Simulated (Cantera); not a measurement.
## Ignition delay

Mixture: C₂H₄ : O₂ : N₂ = 1 : 2 : 7.52 (molar parts), equivalence ratio 1.5, at 500000 Pa, adiabatic and at constant pressure. Ignition delay is the time to a rise of 400 K.

Cantera simulation using GRI-Mech 3.0 (53 species, 325 reactions); the numbers are that mechanism's predictions, not measurements. GRI-Mech 3.0 was tuned for natural gas; its chemistry of ethylene as a main component is partial and can be far from experiment.

```csv
T0 (K),delay (ms)
1175,1.56
1225,0.421
1275,0.133
1325,0.0488
1375,0.0227
1425,0.0134
1475,0.00908
1525,0.00670
1575,0.00522
```

apparent activation energy between 1475 and 1575 K: 110 kJ/mol
